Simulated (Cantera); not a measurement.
Mixture: C2H4 : O2 : N2 = 1 : 5.56 : 20.9 (molar parts), equivalence ratio 0.54, at 1.58 atm, adiabatic and at constant pressure. Ignition delay is the time to a rise of 400 K.

Cantera simulation using GRI-Mech 3.0 (53 species, 325 reactions); the numbers are that mechanism's predictions, not measurements. GRI-Mech 3.0 was tuned for natural gas; its chemistry of ethylene as a main component is partial and can be far from experiment.

Question: At T0 = 1425 K, what is the delay, and which 6 reactions control it most (d ln τ / d ln k, from doubling and halving each rate constant)?

Answer: The delay is 38.3 µs.
| reaction | d ln τ / d ln k | faster rate |
|---|---|---|
| C2H4 + O <=> CH2CHO + H | -0.57 | shortens it |
| C2H3 + O2 <=> CH2CHO + O | -0.53 | shortens it |
| H + O2 <=> O + OH | -0.49 | shortens it |
| C2H4 + O <=> CH3 + HCO | 0.46 | lengthens it |
| C2H3 + O2 <=> CH2O + HCO | 0.40 | lengthens it |
| C2H4 + OH <=> C2H3 + H2O | -0.24 | shortens it |
